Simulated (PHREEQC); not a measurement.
A solution holds 0.012 mol/kgw ZnSO4, 0.14 mol/kgw CaCl2, 0.12 mol/kgw NaH2PO4 and 0.0025 mol/kgw Na2SO4, at 25 °C. Closed to the air; pH follows from the charge balance.

Equilibrium calculation in PHREEQC: ion-association model, wateq4f.dat.

Problem. Give the saturation index SI = log(IAP/K) of Zn(OH)2-e (Zn(OH)2), Zincite(c) (ZnO), before anything precipitates. Which could form?

Solution. Zn(OH)2-e -5.93; Zincite(c) -5.57. All of them are undersaturated. (pH 4.10.)

H3PO4, which wateq4f.dat lacks, is added to it with the constant of phreeqc.dat. The database has no phosphate complexes of Zn.
